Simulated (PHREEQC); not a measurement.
Part of a PHREEQC output (ion-association model, phreeqc.dat) (species under 1e-09 mol/kgw left out):

```
Initial solution 1.

-----------------------------Solution composition------------------------------

	Elements           Molality       Moles

	C(4)              2.100e-01   2.100e-01
	Cl                2.300e-02   2.300e-02
	K                 2.300e-02   2.300e-02
	Na                2.206e-01   2.206e-01
	S(6)              5.300e-03   5.300e-03

----------------------------Description of solution----------------------------

                                       pH  =   7.901      Charge balance
                                       pe  =   4.000
    Specific Conductance (µS/cm,  25°C)  = 17831
                        Density (g/cm³)  =   1.01139
                               Volume (L)  =   1.00856
                        Activity of water  =   0.992
                 Ionic strength (mol/kgw)  =   2.346e-01
                       Mass of water (kg)  =   1.000e+00
                 Total alkalinity (eq/kg)  =   2.100e-01
                       Total CO2 (mol/kg)  =   2.100e-01
                       Temperature (°C)  =  25.00
                  Electrical balance (eq)  =  -2.048e-14
 Percent error, 100*(Cat-|An|)/(Cat+|An|)  =  -0.00
                               Iterations  =   6
                                  Total H  = 1.112148e+02
                                  Total O  = 5.615362e+01

----------------------------Distribution of species----------------------------

                                               Log       Log       Log    mole V
   Species          Molality    Activity  Molality  Activity     Gamma  cm³/mol

   OH-             1.151e-06   7.987e-07    -5.939    -6.098    -0.159     -3.43
   H+              1.589e-08   1.257e-08    -7.799    -7.901    -0.102      0.00
   H2O             5.551e+01   9.921e-01     1.744    -0.003     0.000     18.07
C(4)          2.100e-01
   HCO3-           1.910e-01   1.406e-01    -0.719    -0.852    -0.133     25.65
   NaHCO3          1.143e-02   1.206e-02    -1.942    -1.919     0.023      1.80
   CO2             3.797e-03   4.007e-03    -2.421    -2.397     0.023     34.43
   NaCO3-          2.012e-03   1.490e-03    -2.696    -2.827    -0.131      0.50
   CO3-2           1.784e-03   5.246e-04    -2.749    -3.280    -0.532     -3.45
   (CO2)2          2.793e-07   2.948e-07    -6.554    -6.531     0.023     68.87
Cl            2.300e-02
   Cl-             2.300e-02   1.619e-02    -1.638    -1.791    -0.153     18.49
K             2.300e-02
   K+              2.283e-02   1.597e-02    -1.641    -1.797    -0.155      9.37
   KSO4-           1.676e-04   1.234e-04    -3.776    -3.909    -0.133     34.53
Na            2.206e-01
   Na+             2.060e-01   1.525e-01    -0.686    -0.817    -0.131     -0.89
   NaHCO3          1.143e-02   1.206e-02    -1.942    -1.919     0.023      1.80
   NaCO3-          2.012e-03   1.490e-03    -2.696    -2.827    -0.131      0.50
   NaSO4-          1.142e-03   8.407e-04    -2.942    -3.075    -0.133     17.91
S(6)          5.300e-03
   SO4-2           3.991e-03   1.100e-03    -2.399    -2.959    -0.560     16.22
   NaSO4-          1.142e-03   8.407e-04    -2.942    -3.075    -0.133     17.91
   KSO4-           1.676e-04   1.234e-04    -3.776    -3.909    -0.133     34.53
   HSO4-           1.816e-09   1.344e-09    -8.741    -8.871    -0.131     40.68

------------------------------Saturation indices-------------------------------

  Phase               SI** log IAP   log K(298 K,   1 atm)

  CO2(g)           -0.93     -2.40   -1.47  CO2
  H2(g)           -23.85    -26.95   -3.10  H2
  H2O(g)           -1.51     -0.00    1.50  H2O
  Halite           -4.18     -2.61    1.57  NaCl
  O2(g)           -35.59    -38.48   -2.89  O2
  Sylvite          -4.49     -3.59    0.90  KCl

**For a gas, SI = log10(fugacity). Fugacity = pressure * phi / 1 atm.
  For ideal gases, phi = 1.
```

Q: What share of the Na does its main species hold, and what mean charge does dissolved Na carry?

A: Na+ holds 93 % of the Na; over all its species the charge per Na is 0.92.

Precipitation was switched off in this run. Rows of some solids may be left out of the saturation table. The pe isn't typed and stays at its default of 4, so the indices of metals, sulfur and redox gases mean little.
